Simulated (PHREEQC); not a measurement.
A solution holds 0.0025 mol/kgw NaAlO2, 7.3e-05 mol/kgw Sr(NO3)2 and 0.0035 mol/kgw NaBr, at 20 °C. Closed to the air; pH follows from the charge balance.

Model: ion-association model, phreeqc.dat, run in PHREEQC.

Question: Give the saturation index SI = log(IAP/K) of Al(OH)3(a) (Al(OH)3), Gibbsite (Al(OH)3), before anything precipitates. Which could form?

Answer: Al(OH)3(a) +0.79; Gibbsite +3.53. Supersaturated: Al(OH)3(a), Gibbsite. (pH 8.63.)

A positive SI says that a solid can form, not how fast.
